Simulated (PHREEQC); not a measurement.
PHREEQC input (ion-association model, phreeqc.dat):

```
SOLUTION 1
  temp 80
  units mg/kgw
  pH 3.64
  pe 10.4
  Na 80.8
  K 0.236
  Ca 47
  Mg 13.8
  Cl 57
  S(6) 282 as SO4
  Li 0.337
END
```

Output:

```
Initial solution 1.

-----------------------------Solution composition------------------------------

	Elements           Molality       Moles

	Ca                1.173e-03   1.173e-03
	Cl                1.608e-03   1.608e-03
	K                 6.035e-06   6.035e-06
	Li                4.857e-05   4.857e-05
	Mg                5.676e-04   5.676e-04
	Na                3.515e-03   3.515e-03
	S(6)              2.936e-03   2.936e-03

----------------------------Description of solution----------------------------

                                       pH  =   3.640
                                       pe  =  10.400
    Specific Conductance (µS/cm,  80°C)  = 2026
                        Density (g/cm³)  =   0.97221
                               Volume (L)  =   1.02908
                        Activity of water  =   1.000
                 Ionic strength (mol/kgw)  =   9.920e-03
                       Mass of water (kg)  =   1.000e+00
                 Total alkalinity (eq/kg)  =  -4.039e-04
                       Temperature (°C)  =  80.00
                  Electrical balance (eq)  =  -2.518e-05
 Percent error, 100*(Cat-|An|)/(Cat+|An|)  =  -0.20
                               Iterations  =   4
                                  Total H  = 1.110128e+02
                                  Total O  = 5.551796e+01

----------------------------Distribution of species----------------------------

                                               Log       Log       Log    mole V
   Species          Molality    Activity  Molality  Activity     Gamma  cm³/mol

   H+              2.533e-04   2.291e-04    -3.596    -3.640    -0.044      0.00
   OH-             1.265e-09   1.125e-09    -8.898    -8.949    -0.051     -4.54
   H2O             5.551e+01   9.998e-01     1.744    -0.000     0.000     18.54
Ca            1.173e-03
   Ca+2            9.485e-04   6.080e-04    -3.023    -3.216    -0.193    -18.57
   CaSO4           2.231e-04   2.236e-04    -3.652    -3.651     0.001      8.66
   CaHSO4+         1.093e-06   9.740e-07    -5.961    -6.011    -0.050     (0)
   CaOH+           4.942e-13   4.404e-13   -12.306   -12.356    -0.050     (0)
Cl            1.608e-03
   Cl-             1.608e-03   1.431e-03    -2.794    -2.844    -0.051     17.46
H(0)          7.400e-32
   H2              3.700e-32   3.709e-32   -31.432   -31.431     0.001     28.57
K             6.035e-06
   K+              5.900e-06   5.250e-06    -5.229    -5.280    -0.051     10.02
   KSO4-           1.353e-07   1.211e-07    -6.869    -6.917    -0.048     33.97
Li            4.857e-05
   Li+             4.826e-05   4.328e-05    -4.316    -4.364    -0.047     -2.52
   LiSO4-          3.085e-07   2.758e-07    -6.511    -6.559    -0.049     (0)
Mg            5.676e-04
   Mg+2            3.283e-04   2.120e-04    -3.484    -3.674    -0.190    -23.79
   MgSO4           2.393e-04   2.399e-04    -3.621    -3.620     0.001      7.00
   MgOH+           2.477e-10   2.224e-10    -9.606    -9.653    -0.047     (0)
Na            3.515e-03
   Na+             3.481e-03   3.108e-03    -2.458    -2.508    -0.049      0.18
   NaSO4-          3.410e-05   3.052e-05    -4.467    -4.515    -0.048      9.71
   NaOH            3.488e-22   3.496e-22   -21.457   -21.456     0.001     (0)
O(0)          5.847e-15
   O2              2.924e-15   2.930e-15   -14.534   -14.533     0.001     33.17
S(6)          2.936e-03
   SO4-2           2.288e-03   1.460e-03    -2.641    -2.836    -0.195     15.39
   MgSO4           2.393e-04   2.399e-04    -3.621    -3.620     0.001      7.00
   CaSO4           2.231e-04   2.236e-04    -3.652    -3.651     0.001      8.66
   HSO4-           1.495e-04   1.332e-04    -3.825    -3.875    -0.050     41.37
   NaSO4-          3.410e-05   3.052e-05    -4.467    -4.515    -0.048      9.71
   CaHSO4+         1.093e-06   9.740e-07    -5.961    -6.011    -0.050     (0)
   LiSO4-          3.085e-07   2.758e-07    -6.511    -6.559    -0.049     (0)
   KSO4-           1.353e-07   1.211e-07    -6.869    -6.917    -0.048     33.97

------------------------------Saturation indices-------------------------------

  Phase               SI** log IAP   log K(353 K,   1 atm)

  Gypsum           -1.31     -6.05   -4.74  CaSO4:2H2O
  H2(g)           -28.30    -31.43   -3.13  H2
  H2O(g)           -0.33     -0.00    0.33  H2O
  Halite           -6.96     -5.35    1.61  NaCl
  O2(g)           -11.43    -14.53   -3.11  O2
  Sylvite          -9.26     -8.12    1.13  KCl

**For a gas, SI = log10(fugacity). Fugacity = pressure * phi / 1 atm.
  For ideal gases, phi = 1.
```

No solid was allowed to form. Species that the database lacks are ignored. At this temperature some constants are extrapolated from 25 °C, and those without enthalpy data are left unchanged. Rows of some solids may be left out of the saturation table. Solids whose constants lack an enthalpy keep their 25 °C log K in the table.
